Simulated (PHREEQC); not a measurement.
Acid mine or pickling water: an equilibrium model

Synthetic water in mmol/kgw, 25 °C, pH 2.57, pe 11.4:

| constituent | mmol/kgw |
|---|---|
| Na | 16.8 |
| K | 1.47 |
| Ca | 2.32 |
| Mg | 3.02 |
| Cl | 10 |
| S(6) | 12 |
| Cu(2) | 0.00845 |
| Ni | 0.206 |
| Fe(3) | 0.0157 |

Cl is adjusted to close the charge balance.
Valence states are taken as typed.

Equilibrium calculation in PHREEQC: ion-association model, wateq4f.dat.

Give the saturation index SI = log(IAP/K) of Jarosite-Na (NaFe3(SO4)2(OH)6), Hematite (Fe2O3), before anything precipitates. Which could form?

Jarosite-Na -5.87; Hematite +6.13. Supersaturated: Hematite. (pH 2.57.)

A positive SI says that a solid can form, not how fast.
